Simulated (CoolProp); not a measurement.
The fluid at 358.81 K and 10.7 MPa (stagnation) flows isentropically through a choked orifice. The same conditions are run with several fluids, on thermodynamics alone (safety and materials aside).

Computed with CoolProp (reference Helmholtz-energy equation of state of each fluid (ethylene: Smukala 2000; nitrogen: Span 2000; CHF3 (R23): Penoncello 2003; normal hydrogen: Leachman 2009)).

**Question.** Rank ethylene, nitrogen, CHF3 (R23), normal hydrogen by throat to inlet pressure ratio, highest first.

**Answer.** CHF3 (R23) (0.569), ethylene (0.559), normal hydrogen (0.519), nitrogen (0.513)

```tsv
fluid	mass flux (kg/(m² s))	throat temperature (K)
ethylene	27000	315.7
nitrogen	22800	295.0
CHF3 (R23)	46200	323.3
normal hydrogen	5960	297.2
```
